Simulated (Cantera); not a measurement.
A closed system holds: 1 mol C3H6, 0.032 mol O2, 4.2 mol H2, at 1375 K and 3.38 Torr.

Equilibrium computed with Cantera from the NASA thermochemical tables; the gas is ideal and each condensed phase is pure. Candidate condensed phases: C, C6H6, C7H8, C8H18, H2O; 110 gas species. The numbers say what is thermodynamically allowed, not how fast it happens.

Base state: H2 0.991, CO 0.00881, H 5.09e-5, CH4 2.20e-5 (mole fractions); condensed: C(graphite).

What changes in the equilibrium state with this change: temperature from 1375 K to 850 K?


```csv
species,before,after
H2,0.991,0.988
CO,0.00881,0.00855
CH4,2.20e-5,0.00274
H2O,1.81e-7,0.000268
H,5.09e-5,<1e-9
"C(graphite), mol",2.94,2.92
```

What changes in the equilibrium state with this change: C3H6 replaced by acetone?


| species | before | after |
|---|---|---|
| H2 | 0.991 | 0.871 |
| CO | 0.00881 | 0.129 |
| H | 5.09e-5 | 4.77e-5 |
| CH4 | 2.20e-5 | 1.70e-5 |
| C(graphite), mol | 2.94 | 1.94 |
The feed counts by its element totals alone.
